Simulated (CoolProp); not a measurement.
A simple Rankine cycle with diethyl ether: condensing at 321.15 K, boiler at 1.55 MPa, turbine inlet 455.4 K, turbine efficiency 0.8, pump efficiency 0.7, no recuperator. Each further row changes one setting.

Model: reference Helmholtz-energy equation of state, Thol 2014, in CoolProp.

| case | thermal efficiency (%) | net work (kJ/kg) | heat in (kJ/kg) | turbine exit temperature (K) | volume ratio over the turbine |
|---|---|---|---|---|---|
| as stated | 13.2 | 75.9 | 575 | 402.2 | 10.2 |
| turbine inlet 475.4 K | 13.0 | 81.0 | … | 423.2 | 9.95 |
| condensing temperature 313.15 K | … | 84.8 | 595 | … | 13.2 |
| boiler pressure 1.08 MPa | 11.4 | 67.0 | 588 | 413.0 | 6.79 |
| turbine efficiency 0.7 | 11.5 | 66.0 | 575 | 407.2 | 10.3 |

Task: Fill in the missing entries.

Result: 
- turbine inlet 475.4 K, heat in (kJ/kg): 623
- condensing temperature 313.15 K, thermal efficiency (%): 14.3
- condensing temperature 313.15 K, turbine exit temperature (K): 397.2
